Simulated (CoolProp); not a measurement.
A single-stage vapour-compression cycle with the fluid: evaporating at 202.15 K (dew point), condensing at 268.15 K (bubble point), superheat 2 K, subcooling 8 K, compressor efficiency 0.7, no pressure losses. The same conditions are run with several fluids, on thermodynamics alone (safety and materials aside).

Computed with CoolProp (reference Helmholtz-energy equation of state of each fluid (hydrogen chloride: Thol 2018; ethane: Bücker 2006; CHF3 (R23): Penoncello 2003; R143a: Lemmon and Jacobsen 2000; CH3F (R41): Lemmon 2006; C2F6 (R116): Lemmon 2006)).

| fluid | cooling COP | pressure ratio | discharge temperature (K) | refrigerating effect (kJ/kg) | volumetric capacity (kJ/m³) |
|---|---|---|---|---|---|
| hydrogen chloride | 1.53 | 10.7 | 476.4 | 328 | 1560 |
| ethane | 1.56 | 8.83 | 338.1 | 306 | 1380 |
| CHF3 (R23) | 1.53 | 11.8 | 357.0 | 152 | 1220 |
| R143a | 1.69 | 18.8 | 325.3 | 166 | 236 |
| CH3F (R41) | 1.57 | 11.9 | 408.2 | 352 | 1110 |
| C2F6 (R116) | 1.30 | 11.0 | 282.8 | 53.3 | 671 |
